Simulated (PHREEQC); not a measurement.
Part of a PHREEQC output (Pitzer model, pitzer.dat) (species under 1e-09 mol/kgw left out):

```
Initial solution 1.

-----------------------------Solution composition------------------------------

	Elements           Molality       Moles

	C(4)              2.600e-03   2.600e-03
	Cl                4.800e-01   4.800e-01
	Mg                2.400e-01   2.400e-01
	Na                2.600e-03   2.600e-03

----------------------------Description of solution----------------------------

                                       pH  =   7.088      Charge balance
                                       pe  =   4.000
    Specific Conductance (µS/cm,  72°C)  = 78311
                        Density (g/cm³)  =   0.99536
                               Volume (L)  =   1.02783
                        Activity of water  =   0.989
                 Ionic strength (mol/kgw)  =   7.223e-01
                       Mass of water (kg)  =   1.000e+00
                 Total alkalinity (eq/kg)  =   2.600e-03
                       Total CO2 (mol/kg)  =   2.600e-03
                       Temperature (°C)  =  72.00
                  Electrical balance (eq)  =   3.668e-09
 Percent error, 100*(Cat-|An|)/(Cat+|An|)  =   0.00
                               Iterations  =  14
                         Gamma iterations  =   4
                      Osmotic coefficient  =   0.85561
                         Density of water  =   0.97661
                                  Total H  = 1.110148e+02
                                  Total O  = 5.551389e+01

----------------------------Distribution of species----------------------------

                                                    MacInnes  MacInnes
                                MacInnes       Log       Log       Log    mole V
   Species          Molality    Activity  Molality  Activity     Gamma  cm³/mol

   OH-             5.955e-06   2.158e-06    -5.225    -5.666    -0.441     -2.31
   H+              1.089e-07   8.157e-08    -6.963    -7.088    -0.125      0.00
   H2O             5.551e+01   9.889e-01     1.744    -0.005     0.000     18.45
C(4)          2.600e-03
   HCO3-           2.294e-03   1.151e-03    -2.639    -2.939    -0.300     27.67
   CO2             1.755e-04   1.908e-04    -3.756    -3.720     0.036     36.89
   MgCO3           9.305e-05   9.305e-05    -4.031    -4.031     0.000    -17.09
   CO3-2           3.784e-05   1.029e-06    -4.422    -5.988    -1.566      0.24
Cl            4.800e-01
   Cl-             4.800e-01   2.950e-01    -0.319    -0.530    -0.211     18.79
Mg            2.400e-01
   Mg+2            2.399e-01   5.232e-02    -0.620    -1.281    -0.661    -21.72
   MgCO3           9.305e-05   9.305e-05    -4.031    -4.031     0.000    -17.09
   MgOH+           3.875e-05   3.406e-05    -4.412    -4.468    -0.056     (0)
Na            2.600e-03
   Na+             2.600e-03   1.806e-03    -2.585    -2.743    -0.158      0.78

------------------------------Saturation indices-------------------------------

  Phase               SI** log IAP   log K(345 K,   1 atm)

  Bischofite       -6.39     -2.37    4.02  MgCl2:6H2O
  Brucite          -2.22    -12.61  -10.40  Mg(OH)2
  CO2(g)           -1.86     -3.72   -1.86  CO2
  H2O(g)           -0.48     -0.00    0.48  H2O
  Halite           -4.89     -3.27    1.62  NaCl
  Magnesite         0.71     -7.27   -7.98  MgCO3
  MgCl2_2H2O      -13.53     -2.35   11.18  MgCl2:2H2O
  MgCl2_4H2O       -8.39     -2.36    6.03  MgCl2:4H2O
  Nahcolite        -5.08    -15.82  -10.74  NaHCO3
  Natron          -10.70    -11.52   -0.82  Na2CO3:10H2O
  Trona           -15.92    -27.30  -11.38  Na3H(CO3)2:2H2O

**For a gas, SI = log10(fugacity). Fugacity = pressure * phi / 1 atm.
  For ideal gases, phi = 1.
```

Question: What share of the C does its main species hold, and what mean charge does dissolved C carry?

Answer: HCO3- holds 88 % of the C; over all its species the charge per C is -0.91.

No solid was allowed to form. Saturation is exceeded, for instance for Magnesite (slow to form); the values hold only as long as no solid forms. Away from 25 °C the constants follow the database's enthalpies or fits; those with neither stay at their 25 °C values. Rows of some solids may be left out of the saturation table. The pe isn't typed and stays at its default of 4, so the indices of metals, sulfur and redox gases mean little. Solids whose constants lack an enthalpy keep their 25 °C log K in the table.
